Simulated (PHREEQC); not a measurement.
PHREEQC input (ion-association model, wateq4f.dat):

```
SOLUTION 1
  temp 25
  units mol/kgw
  pH 7 charge
  I 0.0048
  Cd 0.0024
END
```

Output:

```
Initial solution 1.

-----------------------------Solution composition------------------------------

	Elements           Molality       Moles

	Cd                2.400e-03   2.400e-03
	I                 4.800e-03   4.800e-03

----------------------------Description of solution----------------------------

                                       pH  =   6.475      Charge balance
                                       pe  =   4.000
                        Activity of water  =   1.000
                 Ionic strength (mol/kgw)  =   5.652e-03
                       Mass of water (kg)  =   1.000e+00
                 Total alkalinity (eq/kg)  =  -3.878e-18
                       Temperature (°C)  =  25.00
                  Electrical balance (eq)  =  -3.479e-15
 Percent error, 100*(Cat-|An|)/(Cat+|An|)  =  -0.00
                               Iterations  =   4
                                  Total H  = 1.110124e+02
                                  Total O  = 5.550622e+01

----------------------------Distribution of species----------------------------

                                               Log       Log       Log    mole V
   Species          Molality    Activity  Molality  Activity     Gamma  cm³/mol

   H+              3.599e-07   3.348e-07    -6.444    -6.475    -0.031      0.00
   OH-             3.243e-08   2.990e-08    -7.489    -7.524    -0.035     (0)
   H2O             5.551e+01   9.999e-01     1.744    -0.000     0.000     18.07
Cd            2.400e-03
   Cd+2            1.657e-03   1.203e-03    -2.781    -2.920    -0.139     (0)
   CdI+            6.787e-04   6.264e-04    -3.168    -3.203    -0.035     (0)
   CdI2            6.353e-05   6.361e-05    -4.197    -4.196     0.001     (0)
   CdOH+           3.237e-07   2.988e-07    -6.490    -6.525    -0.035     (0)
   Cd2OH+3         3.621e-09   1.761e-09    -8.441    -8.754    -0.313     (0)
   Cd(OH)2         4.786e-11   4.792e-11   -10.320   -10.319     0.001     (0)
   Cd(OH)3-        1.740e-17   1.606e-17   -16.759   -16.794    -0.035     (0)
   Cd(OH)4-2       5.889e-25   4.274e-25   -24.230   -24.369    -0.139     (0)
H(0)          1.585e-24
   H2              7.926e-25   7.936e-25   -24.101   -24.100     0.001     (0)
I             4.800e-03
   I-              3.994e-03   3.687e-03    -2.399    -2.433    -0.035     (0)
   CdI+            6.787e-04   6.264e-04    -3.168    -3.203    -0.035     (0)
   CdI2            6.353e-05   6.361e-05    -4.197    -4.196     0.001     (0)
O(0)          0.000e+00
   O2              0.000e+00   0.000e+00   -44.180   -44.179     0.001     (0)

------------------------------Saturation indices-------------------------------

  Phase               SI** log IAP   log K(298 K,   1 atm)

  Cd(gamma)       -24.51    -10.92   13.59  Cd
  Cd(OH)2          -3.62     10.03   13.65  Cd(OH)2
  Cd(OH)2(a)       -3.70     10.03   13.73  Cd(OH)2
  CdI2             -4.18     -7.79   -3.61  CdI2
  CdMetal         -24.41    -10.92   13.49  Cd
  H2(g)           -20.95    -24.10   -3.15  H2
  H2O(g)           -1.51     -0.00    1.51  H2O
  Monteponite      -3.74     10.03   13.77  CdO
  O2(g)           -41.29    -44.18   -2.89  O2

**For a gas, SI = log10(fugacity). Fugacity = pressure * phi / 1 atm.
  For ideal gases, phi = 1.
```

No solid was allowed to form. Complexes and solids missing from the database can't appear. Rows of some solids may be left out of the saturation table. The pe isn't typed and stays at its default of 4, so the indices of metals, sulfur and redox gases mean little.
